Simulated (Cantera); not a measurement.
Source: NASA polynomial tables (part measured, part estimated), evaluated in Cantera. Values are per mole of reaction as written; species without (g) are pure solids or liquids, kept so even where they would boil at 1 bar. VO: taken at fixed stoichiometry.

Task: Between 300 and 1948 K, where is each reaction favourable under standard conditions?
- NO(g) + 2 VO ⇌ V₂O₃ + N(g)

Result: 
- NO(g) + 2 VO ⇌ V₂O₃ + N(g): ΔG° is 37 kJ at 300 K and 85 kJ at 1948 K; it stays positive (K < 1). ΔH° is 33 kJ and ΔS° -26 J/K at 1948 K.
